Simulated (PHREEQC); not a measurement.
Solution (20 °C): 0.2 mol Na2S and 0.006 mol NaAsO2 per kg of water. Closed to the air; pH follows from the charge balance.

Equilibrium calculation in PHREEQC: ion-association model, wateq4f.dat.

```json
[
 {"quantity": "pH", "before": "12.84", "after": "12.70"},
 {"quantity": "ionic strength (mol/kgw)", "before": "0.533", "after": "0.254"},
 {"quantity": "HS- (mol/kgw)", "before": "0.0723", "after": "0.0482"},
 {"quantity": "H2S (mol/kgw)", "before": "5.93e-8", "after": "6.40e-8"}
]
```

Task: What was changed between the two runs?
A) 0.15 mol/kgw KOH added
B) NaAsO2 from 0.006 to 0.012 mol/kgw
C) diluted 2-fold with water
D) temperature from 20 to 10 °C
E) NaAsO2 replaced by NaBr at the same molality

Result: C, diluted 2-fold with water

No solid was allowed to form. With this much S-2 the pH rests on the database's HS-/S-2 constant; if that pK is higher, the solution is more alkaline. The database's pK near 12.9 for HS-/S-2 is now thought far too low, so its S-2 is overstated.
